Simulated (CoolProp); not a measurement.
The fluid at 333.58 K and 0.00824 MPa is throttled through a valve to 0.00114 MPa with no heat exchange. The same conditions are run with several fluids, on thermodynamics alone (safety and materials aside).

Computed with CoolProp (reference Helmholtz-energy equation of state of each fluid (n-octane: Beckmüller 2019; R115: Lemmon 2016; 1-butene: Lemmon 2005; nitrogen: Span 2000; R1132(E): Akasaka 2024)).

```json
[
 {"fluid": "n-octane", "temperature change (K)": "-0.4", "final density (kg/m³)": "0.0471"},
 {"fluid": "R115", "temperature change (K)": "-0.1", "final density (kg/m³)": "0.0635"},
 {"fluid": "1-butene", "temperature change (K)": "-0.1", "final density (kg/m³)": "0.0231"},
 {"fluid": "nitrogen", "temperature change (K)": "-0.0", "final density (kg/m³)": "0.0115"},
 {"fluid": "R1132(E)", "temperature change (K)": "-0.1", "final density (kg/m³)": "0.0263"}
]
```
